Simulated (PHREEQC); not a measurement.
PHREEQC input (ion-association model, phreeqc.dat):

```
SOLUTION 1
  temp 20
  units mol/kgw
  pH 7 charge
  F 0.151
  K 0.14
  P 0.22
  Cl 0.0057
END
```

Output (species under 1e-12 mol/kgw left out):

```
Initial solution 1.

-----------------------------Solution composition------------------------------

	Elements           Molality       Moles

	Cl                5.700e-03   5.700e-03
	F                 1.510e-01   1.510e-01
	K                 1.400e-01   1.400e-01
	P                 2.200e-01   2.200e-01

----------------------------Description of solution----------------------------

                                       pH  =   2.100      Charge balance
                                       pe  =   4.000
    Specific Conductance (µS/cm,  20°C)  = 13587
                        Density (g/cm³)  =   1.01635
                               Volume (L)  =   1.01355
                        Activity of water  =   0.991
                 Ionic strength (mol/kgw)  =   1.498e-01
                       Mass of water (kg)  =   1.000e+00
                 Total alkalinity (eq/kg)  =  -2.367e-01
                       Temperature (°C)  =  20.00
                  Electrical balance (eq)  =   1.839e-11
 Percent error, 100*(Cat-|An|)/(Cat+|An|)  =   0.00
                               Iterations  =  10
                                  Total H  = 1.116891e+02
                                  Total O  = 5.638622e+01

----------------------------Distribution of species----------------------------

                                               Log       Log       Log    mole V
   Species          Molality    Activity  Molality  Activity     Gamma  cm³/mol

   H+              9.795e-03   7.936e-03    -2.009    -2.100    -0.091      0.00
   OH-             1.168e-12   8.550e-13   -11.932   -12.068    -0.136     -3.85
   H2O             5.551e+01   9.912e-01     1.744    -0.004     0.000     18.05
Cl            5.700e-03
   Cl-             5.700e-03   4.211e-03    -2.244    -2.376    -0.131     18.22
F             1.510e-01
   HF              1.213e-01   1.255e-01    -0.916    -0.901     0.015     12.26
   F-              1.575e-02   1.153e-02    -1.803    -1.938    -0.136     -1.07
   HF2-            6.993e-03   5.324e-03    -2.155    -2.274    -0.118     22.13
K             1.400e-01
   K+              1.400e-01   1.030e-01    -0.854    -0.987    -0.133      9.12
   KHPO4-          1.853e-07   1.418e-07    -6.732    -6.848    -0.116     38.97
P             2.200e-01
   H2PO4-          1.213e-01   9.286e-02    -0.916    -1.032    -0.116     33.80
   H3PO4           9.865e-02   1.021e-01    -1.006    -0.991     0.015     47.12
   HPO4-2          2.128e-06   7.061e-07    -5.672    -6.151    -0.479      8.13
   KHPO4-          1.853e-07   1.418e-07    -6.732    -6.848    -0.116     38.97

------------------------------Saturation indices-------------------------------

  Phase               SI** log IAP   log K(293 K,   1 atm)

  H2(g)           -12.24    -15.33   -3.09  H2
  H2O(g)           -1.64     -0.00    1.63  H2O
  O2(g)           -60.52    -63.37   -2.85  O2
  Sylvite          -4.24     -3.36    0.87  KCl

**For a gas, SI = log10(fugacity). Fugacity = pressure * phi / 1 atm.
  For ideal gases, phi = 1.
```

Precipitation was switched off in this run. Complexes and solids missing from the database can't appear. Rows of some solids may be left out of the saturation table. The pe isn't typed and stays at its default of 4, so the indices of metals, sulfur and redox gases mean little. The printed conductance leaves out ions that have no diffusion coefficient in the database.
